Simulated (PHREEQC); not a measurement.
A solution holds 0.039 mol/kgw NH3, 0.00062 mol/kgw NaAlO2 and 0.24 mol/kgw (CH3)4NCl, at 20 °C. Closed to the air; pH follows from the charge balance.

All values are PHREEQC results (ion-association model, phreeqc.dat), not measurements.

Q: Give the saturation index SI = log(IAP/K) of Al(OH)3(a) (Al(OH)3), Gibbsite (Al(OH)3), Halite (NaCl), before anything precipitates. Which could form?

A: Al(OH)3(a) -2.38; Gibbsite +0.36; Halite -5.68. Supersaturated: Gibbsite. (pH 11.09.)

(CH3)4N+ isn't in the database: it is added as a free cation with an ion size of 4 Å.

A positive SI says that a solid can form, not how fast.
